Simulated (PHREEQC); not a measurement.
Predominance of Cd at 25 °C: total Cd 3e-05 mol/kgw, in an inert sodium salt; pH is set by adding NaOH or an inert acid, and the ionic strength runs from 0.10 to 0.49 mol/kgw over the map. No CO2 enters from the air. The second axis is log10 of total C(4) in mol/kgw; Cd is present as Cd, under 0.21 atm of O2. Only these solids could form: Cd(OH)2, Otavite.  Each point names the form that holds most of the Cd.

Computed with PHREEQC (ion-association model, wateq4f.dat).

At log total C(4) = -2, how does the predominant form change with pH (grid from 2 to 12, step 0.83)?

Cd+2 at pH 2 to 5.33; Otavite (solid) at pH 6.17 to 11.17; Cd(OH)2 (solid) at pH 12.

At log total C(4) = -6, how does the predominant form change with pH (grid from 2 to 12, step 0.83)?

Cd+2 at pH 2 to 8.67; Cd(OH)2 (solid) at pH 9.5 to 12.

Phases and species missing from the database can't appear, and slow reactions may keep a real system off this map.
